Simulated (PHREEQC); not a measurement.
Solution (75 °C): 1 mmol/kgw NaBr, 1.4 mmol/kgw ZnSO4 and 20 mmol/kgw Pb(NO3)2. Closed to the air; pH follows from the charge balance.

Model: ion-association model, wateq4f.dat, run in PHREEQC.

Q: Give the saturation index SI = log(IAP/K) of Larnakite (PbO:PbSO4), Litharge (PbO), Zincite(c) (ZnO), Anglesite (PbSO4), Pb(OH)2 (Pb(OH)2), before anything precipitates. Which could form?

A: Larnakite +2.54; Litharge -3.57; Zincite(c) -2.44; Anglesite +1.72; Pb(OH)2 +0.75. Supersaturated: Larnakite, Anglesite, Pb(OH)2. (pH 4.81.)

At this temperature some constants are extrapolated from 25 °C, and those without enthalpy data are left unchanged.
